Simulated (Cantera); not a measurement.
Cantera with NASA thermochemical tables; ideal gases at 1 bar, condensed phases pure. Values are per mole of reaction as written; species without (g) are pure solids or liquids, kept so even where they would boil at 1 bar. VO: taken at fixed stoichiometry.

2 V + O₂(g) ⇌ 2 VO, with ΔH° = -863.5 kJ and ΔS° = -184.8 J/K at 300 K.

How far is the shortcut ΔG° ≈ ΔH°(300 K) − T·ΔS°(300 K) from the full temperature-dependent value at 1923, 2023, 2123, 2223, 2323, 2423, 2523, 2623, 2723 K?


```csv
T (K),shortcut (kJ),full (kJ),difference (kJ),difference in log10 K,condensed phases
1923,-508.2,-547.9,39.7,-1.08,"V(s), VO(s)"
2023,-489.7,-533.7,44.1,-1.14,"V(s), VO(s)"
2123,-471.2,-522.9,51.7,-1.27,"V(s), VO(l)"
2223,-452.7,-513.5,60.8,-1.43,"V(l), VO(l)"
2323,-434.2,-502.6,68.4,-1.54,"V(l), VO(l)"
2423,-415.8,-491.8,76.0,-1.64,"V(l), VO(l)"
2523,-397.3,-480.9,83.6,-1.73,"V(l), VO(l)"
2623,-378.8,-470.0,91.2,-1.82,"V(l), VO(l)"
2723,-360.3,-459.1,98.8,-1.89,"V(l), VO(l)"
```
The shortcut ignores heat capacities and the phase changes listed.
